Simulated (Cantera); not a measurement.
A Cantera script and what it prints.

```python
import numpy as np
import cantera as ct

gas_names = """
    C CCL CCLF3 CCL2 CCL2F2 CCL3 CCL3F CCL4 CF CF2 CF3 CF4 CH CHCL CHCLF2 CHCL2F CHCL3 CHF3 CH2 CH2CLF
    CH2CL2 CH2F2 CH3 CH3CL CH3F CH4 C2 C2CL2 C2CL4 C2CL6 C2F2 C2F4 C2H C2HCL C2HF C2H2,acetylene
    C2H2,vinylidene C2H3,vinyl C2H4 C2H5 C2H6 C3 C3H3,propargyl C3H4,allene C3H4,propyne C3H4,cyclo-
    C3H5,allyl C3H6,propylene C3H6,cyclo- C3H7,n-propyl C3H7,i-propyl C3H8 C4 C4H2 C4H4,1,3-cyclo-
    C4H6,butadiene C4H6,2-butyne C4H6,cyclo- C4H8,1-butene C4H8,cis2-buten C4H8,tr2-butene
    C4H8,isobutene C4H8,cyclo- C4H9,n-butyl C4H9,i-butyl C4H9,s-butyl C4H9,t-butyl C4H10,isobutane
    C4H10,n-butane C5 C5H6,1,3cyclo- C5H8,cyclo- C5H10,1-pentene C5H10,cyclo- C5H11,pentyl
    C5H11,t-pentyl C5H12,n-pentane C5H12,i-pentane CH3C(CH3)2CH3 C6H2 C6H5,phenyl C6H6 C6H10,cyclo-
    C6H12,1-hexene C6H12,cyclo- C6H13,n-hexyl C7H7,benzyl C7H8 C7H14,1-heptene C7H15,n-heptyl
    C7H16,n-heptane C8H8,styrene C8H10,ethylbenz C8H16,1-octene C8H17,n-octyl C8H18,isooctane
    C8H18,n-octane C9H19,n-nonyl C10H8,naphthale C10H21,n-decyl C12H9,o-bipheny C12H10,bipheny CL CLF
    CLF3 CL2 F F2 H HCL HF H2 H2F2 H3F3 H4F4 H5F5 H6F6 H7F7
""".split()
cond_names = """
    C(gr) C6H6(L) C7H8(L) C8H18(L),n-octa
""".split()


def load(file, names, dense=False):
    # The tables refer to 1 bar. Condensed volumes are neglected.
    table = {s.name: s for s in ct.Species.list_from_file(file)}
    out = []
    for n in names:
        d = dict(table[n].input_data)
        d["thermo"] = dict(d["thermo"], **{"reference-pressure": 1e5})
        if dense:
            d["equation-of-state"] = {"model": "constant-volume", "density": "1e6 g/cm^3"}
        out.append(ct.Species.from_dict(d))
    return out


gas = ct.Solution(thermo="ideal-gas", species=load("nasa_gas.yaml", gas_names))
cond = {s.name: ct.Solution(thermo="fixed-stoichiometry", species=[s], name=s.name)
        for s in load("nasa_condensed.yaml", cond_names, dense=True)}
atoms = {
    'CF4': {'C': 1, 'F': 4},
    'HCl': {'H': 1, 'CL': 1},
    'H2': {'H': 2},
}
top_T = {'C(gr)': 4500}  # K; cautious upper limits of use, not melting points


def equilibrate(T, P, feed):
    n = {}
    for name, mol in feed.items():
        for a, k in atoms[name].items():
            n[a] = n.get(a, 0.0) + k * mol
    gas.TPX = T, P, n
    mass = sum(n.values()) * gas.mean_molecular_weight
    gas.equilibrate("TP")
    valid = [c for c in cond.values() if c.min_temp <= T <= top_T.get(c.name, c.max_temp)]
    mix = ct.Mixture([(gas, mass / gas.mean_molecular_weight)] + [(c, 0.0) for c in valid])
    mix.T, mix.P = T, P
    mix.equilibrate("TP", solver="vcs", rtol=1e-11, max_steps=5000)
    return mix


results = []
feed = {'CF4': 1, 'HCl': 0.39, 'H2': 0.3}  # mol
T = 2225  # K
P = 1100  # Pa
mix = equilibrate(T, P, feed)
results.append((T, P, feed, dict(zip(mix.species_names, mix.species_moles))))
print(gas.report(threshold=1e-05))
for i in range(1, mix.n_phases):
    print(f"{mix.phase(i).name:16s} {mix.phase_moles(i):12.5e} mol")
```

It prints:

```
       temperature   2225 K
          pressure   1100 Pa
           density   0.002251 kg/m^3
  mean mol. weight   37.858 kg/kmol
   phase of matter   gas

                          1 kg             1 kmol
                     ---------------   ---------------
          enthalpy       -4.1215e+06       -1.5603e+08  J
   internal energy       -4.6101e+06       -1.7453e+08  J
           entropy            8697.3        3.2926e+05  J/K
    Gibbs function       -2.3473e+07       -8.8864e+08  J
 heat capacity c_p            1203.1             45548  J/K
 heat capacity c_v            983.52             37234  J/K

                      mass frac. Y      mole frac. X     chem. pot. / RT
                     ---------------   ---------------   ---------------
             CCLF3        0.00023321        8.4523e-05           -98.718
                CF         0.0014215         0.0017354           -27.292
               CF2           0.27325           0.20686           -51.587
               CF3          0.014194         0.0077868           -75.881
               CF4           0.31252           0.13444           -100.18
                CL           0.13444           0.14357           -22.837
               CLF        0.00021382        0.00014867           -47.131
               CL2        0.00016571        8.8484e-05           -45.674
                 F          0.069522           0.13853           -24.294
               HCL          0.000471        0.00048908           -43.792
                HF           0.19354           0.36624           -45.249
     [ +107 minor]        2.6825e-05        2.3141e-05

C(gr)             5.26812e-02 mol
```

These are equilibrium values from Cantera (NASA tables, ideal gas, pure condensed phases), not measurements of a reactor. Gases not in the tables: C2F6 and larger saturated fluorocarbons.
